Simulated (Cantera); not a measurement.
A Cantera script and what it prints.

```python
import numpy as np
import cantera as ct

gas_names = """
    C CCL CCL2 CCL3 CCL4 CH CHCL CHCL3 CH2 CH2CL2 CH3 CH3CL CH4 C2 C2CL2 C2CL4 C2CL6 C2H C2HCL
    C2H2,acetylene C2H2,vinylidene C2H3,vinyl C2H4 C2H5 C2H6 C3 C3H3,propargyl C3H4,allene C3H4,propyne
    C3H4,cyclo- C3H5,allyl C3H6,propylene C3H6,cyclo- C3H7,n-propyl C3H7,i-propyl C3H8 C4 C4H2
    C4H4,1,3-cyclo- C4H6,butadiene C4H6,2-butyne C4H6,cyclo- C4H8,1-butene C4H8,cis2-buten
    C4H8,tr2-butene C4H8,isobutene C4H8,cyclo- C4H9,n-butyl C4H9,i-butyl C4H9,s-butyl C4H9,t-butyl
    C4H10,isobutane C4H10,n-butane C5 C5H6,1,3cyclo- C5H8,cyclo- C5H10,1-pentene C5H10,cyclo-
    C5H11,pentyl C5H11,t-pentyl C5H12,n-pentane C5H12,i-pentane CH3C(CH3)2CH3 C6H2 C6H5,phenyl C6H6
    C6H10,cyclo- C6H12,1-hexene C6H12,cyclo- C6H13,n-hexyl C7H7,benzyl C7H8 C7H14,1-heptene
    C7H15,n-heptyl C7H16,n-heptane C8H8,styrene C8H10,ethylbenz C8H16,1-octene C8H17,n-octyl
    C8H18,isooctane C8H18,n-octane C9H19,n-nonyl C10H8,naphthale C10H21,n-decyl C12H9,o-bipheny
    C12H10,bipheny CL CL2 H HCL H2
""".split()
cond_names = """
    C(gr) C6H6(L) C7H8(L) C8H18(L),n-octa
""".split()


def load(file, names, dense=False):
    # The tables refer to 1 bar. Condensed volumes are neglected.
    table = {s.name: s for s in ct.Species.list_from_file(file)}
    out = []
    for n in names:
        d = dict(table[n].input_data)
        d["thermo"] = dict(d["thermo"], **{"reference-pressure": 1e5})
        if dense:
            d["equation-of-state"] = {"model": "constant-volume", "density": "1e6 g/cm^3"}
        out.append(ct.Species.from_dict(d))
    return out


gas = ct.Solution(thermo="ideal-gas", species=load("nasa_gas.yaml", gas_names))
cond = {s.name: ct.Solution(thermo="fixed-stoichiometry", species=[s], name=s.name)
        for s in load("nasa_condensed.yaml", cond_names, dense=True)}
atoms = {
    'CH3Cl': {'C': 1, 'H': 3, 'CL': 1},
    'H2': {'H': 2},
}
top_T = {'C(gr)': 4500}  # K; cautious upper limits of use, not melting points


def equilibrate(T, P, feed):
    n = {}
    for name, mol in feed.items():
        for a, k in atoms[name].items():
            n[a] = n.get(a, 0.0) + k * mol
    gas.TPX = T, P, n
    mass = sum(n.values()) * gas.mean_molecular_weight
    gas.equilibrate("TP")
    valid = [c for c in cond.values() if c.min_temp <= T <= top_T.get(c.name, c.max_temp)]
    mix = ct.Mixture([(gas, mass / gas.mean_molecular_weight)] + [(c, 0.0) for c in valid])
    mix.T, mix.P = T, P
    mix.equilibrate("TP", solver="vcs", rtol=1e-11, max_steps=5000)
    return mix


results = []
feed = {'CH3Cl': 1, 'H2': 0.061}  # mol
T = 1075  # K
P = 13332.2  # Pa
mix = equilibrate(T, P, feed)
results.append((T, P, feed, dict(zip(mix.species_names, mix.species_moles))))
x = sorted(zip(gas.X, gas.species_names), reverse=True)
print(f"T = {T:g} K  P = {P:g} Pa  gas = {mix.phase_moles(0):.4g} mol")
print("   x: " + "  ".join(f"{s} {v:.3e}" for v, s in x if v > 0.001))
print("   condensed (mol): " + ("  ".join(f"{mix.phase(i).name} {mix.phase_moles(i):.4g}"
      for i in range(1, mix.n_phases) if mix.phase_moles(i) > 1e-12) or "none"))
```

Output:

```
T = 1075 K  P = 13332.2 Pa  gas = 2.058 mol
   x: H2 5.125e-01  HCL 4.860e-01  CH4 1.579e-03
   condensed (mol): C(gr) 0.9968
```

Cantera equilibrium calculation (NASA polynomials, part measured and part estimated; ideal gas, pure solids and liquids).
